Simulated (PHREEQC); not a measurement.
AlCl3 is added in steps, without added water, to 1 kg of water holding 4.8 mmol/kgw NaOH and 1.6 mmol/kgw H4SiO4, at 59 °C. Oxygen is held at 0.21 atm. No CO2 enters from the air. The run lets Al(OH)3(a), Chalcedony, Halite precipitate or redissolve, and no other solid.

Base run: PHREEQC, ion-association model, wateq4f.dat. Each further column changes one thing. The table gives pH.

```
AlCl3 added (mol)   base  NaOH from 0.0048 to 0.0072 mol/kgw  H4SiO4 left out  diluted 10-fold with water  no solid may form
-----------------  -----  ----------------------------------  ---------------  --------------------------  -----------------
0                  10.54                               10.76            10.70                        9.62              10.54
0.001167            8.57                               10.09             9.15                        3.89               8.28
0.002333            4.19                                6.97             4.19                        3.70               5.08
0.004083            4.01                                4.07             4.01                        3.57               4.38
0.00525             3.97                                4.00             3.97                        3.51               4.25
0.006417            3.94                                3.96             3.94                        3.47               4.16
0.007583            3.92                                3.93             3.92                        3.43               4.10
0.00875             3.90                                3.91             3.90                        3.40               4.05
0.009917            3.88                                3.90             3.88                        3.37               4.01
0.01167             3.86                                3.88             3.86                        3.34               3.96
0.01283             3.85                                3.86             3.85                        3.32               3.93
0.014               3.85                                3.85             3.85                        3.30               3.90
```

Constants without temperature data keep their 25 °C values here. In at least one series the solution becomes supersaturated in solids that the run did not let form, among them Al(OH)3(a), Chalcedony. Solids allowed in the column 'H4SiO4 left out': Al(OH)3(a), Halite.
